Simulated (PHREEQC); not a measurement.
PHREEQC input (ion-association model, phreeqc.dat):

```
SOLUTION 1
  temp 60
  units mol/kgw
  pH 7 charge
  F 0.23
  P 3.9e-05
  Na 7.8e-05
  Cl 8.1e-05
  K 8.1e-05
  C(4) 1 CO2(g) -2
END
```

Output:

```
Initial solution 1.

-----------------------------Solution composition------------------------------

	Elements           Molality       Moles

	C(4)              1.640e-04   1.640e-04  Equilibrium with CO2(g)
	Cl                8.100e-05   8.100e-05
	F                 2.300e-01   2.300e-01
	K                 8.100e-05   8.100e-05
	Na                7.800e-05   7.800e-05
	P                 3.900e-05   3.900e-05

----------------------------Description of solution----------------------------

                                       pH  =   1.926      Charge balance
                                       pe  =   4.000
    Specific Conductance (µS/cm,  60°C)  = 8784
                        Density (g/cm³)  =   0.98483
                               Volume (L)  =   1.02009
                        Activity of water  =   0.996
                 Ionic strength (mol/kgw)  =   1.336e-02
                       Mass of water (kg)  =   1.000e+00
                 Total alkalinity (eq/kg)  =  -2.300e-01
                       Total CO2 (mol/kg)  =   1.640e-04
                       Temperature (°C)  =  60.00
                  Electrical balance (eq)  =   6.846e-16
 Percent error, 100*(Cat-|An|)/(Cat+|An|)  =   0.00
                               Iterations  =  14
                                  Total H  = 1.112425e+02
                                  Total O  = 5.550670e+01

----------------------------Distribution of species----------------------------

                                               Log       Log       Log    mole V
   Species          Molality    Activity  Molality  Activity     Gamma  cm³/mol

   H+              1.321e-02   1.186e-02    -1.879    -1.926    -0.047      0.00
   OH-             9.218e-12   8.110e-12   -11.035   -11.091    -0.056     -3.83
   H2O             5.551e+01   9.960e-01     1.744    -0.002     0.000     18.32
C(4)          1.640e-04
   CO2             1.639e-04   1.644e-04    -3.785    -3.784     0.001     36.19
   HCO3-           7.984e-09   7.080e-09    -8.098    -8.150    -0.052     25.91
   (CO2)2          1.275e-09   1.279e-09    -8.894    -8.893     0.001     72.38
   NaHCO3          2.286e-13   2.293e-13   -12.641   -12.640     0.001      1.80
   CO3-2           6.936e-17   4.288e-17   -16.159   -16.368    -0.209     -5.74
   NaCO3-          3.021e-19   2.665e-19   -18.520   -18.574    -0.054      0.07
Cl            8.100e-05
   Cl-             8.100e-05   7.135e-05    -4.092    -4.147    -0.055     18.16
F             2.300e-01
   HF              2.104e-01   2.110e-01    -0.677    -0.676     0.001     13.56
   F-              6.895e-03   6.066e-03    -2.161    -2.217    -0.056     -1.69
   HF2-            6.376e-03   5.626e-03    -2.195    -2.250    -0.054     22.71
   NaF             2.393e-07   2.400e-07    -6.621    -6.620     0.001      8.15
H(0)          1.452e-15
   H2              7.262e-16   7.285e-16   -15.139   -15.138     0.001     28.58
K             8.100e-05
   K+              8.100e-05   7.130e-05    -4.092    -4.147    -0.055      9.82
   KHPO4-          1.044e-14   9.258e-15   -13.981   -14.033    -0.052     36.31
Na            7.800e-05
   Na+             7.776e-05   6.876e-05    -4.109    -4.163    -0.053     -0.16
   NaF             2.393e-07   2.400e-07    -6.621    -6.620     0.001      8.15
   NaHCO3          2.286e-13   2.293e-13   -12.641   -12.640     0.001      1.80
   NaHPO4-         1.007e-14   8.928e-15   -13.997   -14.049    -0.052     33.96
   NaCO3-          3.021e-19   2.665e-19   -18.520   -18.574    -0.054      0.07
   NaOH            5.560e-26   5.577e-26   -25.255   -25.254     0.001     (0)
O(0)          0.000e+00
   O2              0.000e+00   0.000e+00   -52.001   -52.000     0.001     32.38
P             3.900e-05
   H3PO4           2.697e-05   2.705e-05    -4.569    -4.568     0.001     48.67
   H2PO4-          1.203e-05   1.067e-05    -4.920    -4.972    -0.052     32.30
   HPO4-2          1.084e-10   6.659e-11    -9.965   -10.177    -0.212      5.12
   KHPO4-          1.044e-14   9.258e-15   -13.981   -14.033    -0.052     36.31
   NaHPO4-         1.007e-14   8.928e-15   -13.997   -14.049    -0.052     33.96
   PO4-3           1.470e-20   4.735e-21   -19.833   -20.325    -0.492    -26.49

------------------------------Saturation indices-------------------------------

  Phase               SI** log IAP   log K(333 K,   1 atm)

  CO2(g)           -2.00     -3.78   -1.78  CO2	 Pressure   0.0 atm, phi 1.000
  H2(g)           -12.00    -15.14   -3.14  H2
  H2O(g)           -0.71     -0.00    0.71  H2O
  Halite           -9.90     -8.31    1.60  NaCl
  O2(g)           -48.94    -52.00   -3.06  O2
  Sylvite          -9.35     -8.29    1.06  KCl

**For a gas, SI = log10(fugacity). Fugacity = pressure * phi / 1 atm.
  For ideal gases, phi = 1.
```

This is a speciation only: nothing precipitates in the calculation. Away from 25 °C the constants follow the database's enthalpies or fits; those with neither stay at their 25 °C values. Rows of some solids may be left out of the saturation table. The pe isn't typed and stays at its default of 4, so the indices of metals, sulfur and redox gases mean little. The printed conductance leaves out ions that have no diffusion coefficient in the database. Solids whose constants lack an enthalpy keep their 25 °C log K in the table.
